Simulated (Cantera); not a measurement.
A freely propagating, adiabatic, planar premixed flame of CH₄ : H₂ : O₂ : N₂ = 1 : 0.45 : 2.62 : 9.84 (molar parts), unburnt at 700 K and 1.00 bar; mixture-averaged transport, grid criteria slope 0.08 and curve 0.16, no radiation.

Cantera simulation using GRI-Mech 3.0 (53 species, 325 reactions); the numbers are that mechanism's predictions, not measurements. Burning velocities carry a grid error of a few per cent, more on coarse grids.

Problem. What does this change do: inlet temperature 700 to 350 K?

Solution. 
| quantity | before | after |
|---|---|---|
| laminar burning velocity | 207 cm/s | 51.3 cm/s |
| thermal thickness | 0.293 mm | 0.409 mm |
| peak x(HO₂) | 0.000216 | 0.000178 |
| peak x(CH₂O) | 0.00101 | 0.000762 |
| peak x(H₂O₂) | 1.12e-5 | 2.92e-5 |
